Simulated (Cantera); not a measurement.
Roasting and sulfation: Fe2O3 + SO3 + CO2 + SO2

Feed: 1 mol Fe2O3, 4.6 mol SO3, a varied amount of CO2, 1.3 mol SO2, equilibrated at 13300 Pa.

Cantera equilibrium calculation (NASA polynomials, part measured and part estimated; ideal gas, pure solids and liquids). Candidate condensed phases: C, Fe, Fe(CO)5, FeO, FeS, FeSO4, FeS2, Fe2O3, Fe2(SO4)3, Fe3O4, S; 25 gas species. Rates play no part.

Problem. Map the stable condensed phases over T = 900, 1000, 1100, 1200, 1300, 1400, 1500, 1600, 1700, 1800 K and n(CO2) in mol = 0.07, 0.12, 0.2, 0.35, 0.59, 1, 1.7, 2.9, 5, 8.6.

Solution. 
```
T in K \ n(CO2) in mol
         0.07 0.12  0.2 0.35 0.59    1  1.7  2.9    5  8.6
   1800     A    A    A    A    A    A    A    A    A    A
   1700     A    A    A    A    A    A    A    A    A    A
   1600     A    A    A    A    A    A    A    A    A    A
   1500     B    B    B    B    B    B    B    B    B    B
   1400     B    B    B    B    B    B    B    B    B    B
   1300     B    B    B    B    B    B    B    B    B    B
   1200     B    B    B    B    B    B    B    B    B    B
   1100     B    B    B    B    B    B    B    B    B    B
   1000     B    B    B    B    B    B    B    B    B    B
    900     C    C    C    C    C    C    C    D    D    B
```
A: Fe3O4; B: Fe2O3; C: Fe2(SO4)3; D: Fe2O3 + Fe2(SO4)3.
